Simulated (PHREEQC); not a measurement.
PHREEQC input (ion-association model, wateq4f.dat):

```
SOLUTION 1
  temp 30
  units mmol/kgw
  pH 7 charge
  Sr 12
  N(5) 10.2
  Fe(3) 3.4
  S(6) 17
  Na 34
END
```

Output:

```
Initial solution 1.

-----------------------------Solution composition------------------------------

	Elements           Molality       Moles

	Fe(3)             3.400e-03   3.400e-03
	N(5)              1.020e-02   1.020e-02
	Na                3.400e-02   3.400e-02
	S(6)              1.700e-02   1.700e-02
	Sr                1.200e-02   1.200e-02

----------------------------Description of solution----------------------------

                                       pH  =  11.748      Charge balance
                                       pe  =   4.000
                        Activity of water  =   0.999
                 Ionic strength (mol/kgw)  =   7.022e-02
                       Mass of water (kg)  =   1.000e+00
                 Total alkalinity (eq/kg)  =   1.720e-02
                       Temperature (°C)  =  30.00
                  Electrical balance (eq)  =  -1.488e-16
 Percent error, 100*(Cat-|An|)/(Cat+|An|)  =  -0.00
                               Iterations  =  11
                                  Total H  = 1.110364e+02
                                  Total O  = 5.562882e+01

----------------------------Distribution of species----------------------------

                                               Log       Log       Log    mole V
   Species          Molality    Activity  Molality  Activity     Gamma  cm³/mol

   OH-             1.028e-02   8.082e-03    -1.988    -2.093    -0.104     (0)
   H+              2.132e-12   1.788e-12   -11.671   -11.748    -0.076      0.00
   H2O             5.551e+01   9.986e-01     1.744    -0.001     0.000     18.09
Fe(3)         3.400e-03
   Fe(OH)4-        3.396e-03   2.743e-03    -2.469    -2.562    -0.093     (0)
   Fe(OH)3         4.349e-06   4.420e-06    -5.362    -5.355     0.007     (0)
   Fe(OH)2+        6.138e-11   4.959e-11   -10.212   -10.305    -0.093     (0)
   FeOH+2          5.334e-19   2.225e-19   -18.273   -18.653    -0.380     (0)
   FeSO4+          3.621e-27   2.910e-27   -26.441   -26.536    -0.095     (0)
   Fe(SO4)2-       4.179e-28   3.343e-28   -27.379   -27.476    -0.097     (0)
   Fe+3            2.249e-28   4.620e-29   -27.648   -28.335    -0.687     (0)
   Fe2(OH)2+4      3.868e-35   1.088e-36   -34.412   -35.964    -1.551     (0)
   FeHSO4+2        3.411e-38   1.397e-38   -37.467   -37.855    -0.388     (0)
   Fe3(OH)4+5      0.000e+00   0.000e+00   -41.722   -44.145    -2.424     (0)
H(0)          4.242e-35
   H2              2.121e-35   2.156e-35   -34.673   -34.666     0.007     (0)
N(5)          1.020e-02
   NO3-            1.020e-02   7.953e-03    -1.991    -2.099    -0.108     (0)
Na            3.400e-02
   Na+             3.312e-02   2.657e-02    -1.480    -1.576    -0.096     (0)
   NaSO4-          8.760e-04   7.077e-04    -3.057    -3.150    -0.093     (0)
O(0)          6.803e-22
   O2              3.402e-22   3.457e-22   -21.468   -21.461     0.007     (0)
S(6)          1.700e-02
   SO4-2           1.243e-02   5.152e-03    -1.906    -2.288    -0.383     (0)
   SrSO4           3.694e-03   3.755e-03    -2.432    -2.425     0.007     (0)
   NaSO4-          8.760e-04   7.077e-04    -3.057    -3.150    -0.093     (0)
   HSO4-           1.254e-12   1.001e-12   -11.902   -12.000    -0.098     (0)
   FeSO4+          3.621e-27   2.910e-27   -26.441   -26.536    -0.095     (0)
   Fe(SO4)2-       4.179e-28   3.343e-28   -27.379   -27.476    -0.097     (0)
   FeHSO4+2        3.411e-38   1.397e-38   -37.467   -37.855    -0.388     (0)
Sr            1.200e-02
   Sr+2            8.180e-03   3.527e-03    -2.087    -2.453    -0.365     (0)
   SrSO4           3.694e-03   3.755e-03    -2.432    -2.425     0.007     (0)
   SrOH+           1.257e-04   1.010e-04    -3.901    -3.996    -0.095     (0)

------------------------------Saturation indices-------------------------------

  Phase               SI** log IAP   log K(303 K,   1 atm)

  Celestite         1.91     -4.74   -6.65  SrSO4
  Fe(OH)3(a)        2.01      6.91    4.89  Fe(OH)3
  Goethite          8.08      6.91   -1.18  FeOOH
  H2(g)           -31.50    -34.67   -3.17  H2
  H2O(g)           -1.38     -0.00    1.38  H2O
  Hematite         18.19     13.81   -4.38  Fe2O3
  Jarosite-Na     -14.96    -20.68   -5.72  NaFe3(SO4)2(OH)6
  JarositeH       -24.79    -30.85   -6.06  (H3O)Fe3(SO4)2(OH)6
  Maghemite         7.43     13.81    6.39  Fe2O3
  Mirabilite       -4.56     -5.45   -0.88  Na2SO4:10H2O
  O2(g)           -18.53    -21.46   -2.93  O2
  Thenardite       -5.25     -5.44   -0.19  Na2SO4

**For a gas, SI = log10(fugacity). Fugacity = pressure * phi / 1 atm.
  For ideal gases, phi = 1.
```

This is a speciation only: nothing precipitates in the calculation. Examples of supersaturated solids here: Celestite, Fe(OH)3(a). Others may be too. Species that the database lacks are ignored. Rows of some solids may be left out of the saturation table. The pe isn't typed and stays at its default of 4, so the indices of metals, sulfur and redox gases mean little.
